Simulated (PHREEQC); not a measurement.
## Reverse-osmosis reject: an equilibrium model

Model water analysis in mg/kgw, 25 °C, pH 7.03:

```csv
constituent,mg/kgw
Na,2200
K,139
Ca,183
Mg,94.9
Cl,3500
S(6) as SO4,1260
Alkalinity as HCO3,1.11
Br,81.1
```

Valence states are taken as typed.

The numbers come from PHREEQC with the Pitzer model, pitzer.dat.

Problem. Give the saturation index SI = log(IAP/K) of Hexahydrite (MgSO4:6H2O), Glauberite (Na2Ca(SO4)2), Mirabilite (Na2SO4:10H2O), before anything precipitates. Which could form?

Solution. Hexahydrite -3.83; Glauberite -4.77; Mirabilite -3.53. All of them are undersaturated. (pH 7.03.)
